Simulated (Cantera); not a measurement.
Standard-state values (1 bar) from the NASA 1993 polynomials, evaluated with Cantera. Values are per mole of reaction as written; species without (g) are pure solids or liquids, kept so even where they would boil at 1 bar. NbO: taken at fixed stoichiometry.

Between 300 and 2550 K, where is each reaction favourable under standard conditions?
- 2 NbO₂(g) + N₂(g) = 2 NbO + 2 NO(g)


- 2 NbO₂(g) + N₂(g) = 2 NbO + 2 NO(g): ΔG° is -190 kJ at 300 K and 203 kJ at 2550 K; it changes sign between 300 and 1950 K. ΔH° is -9 kJ and ΔS° -83 J/K at 2550 K.
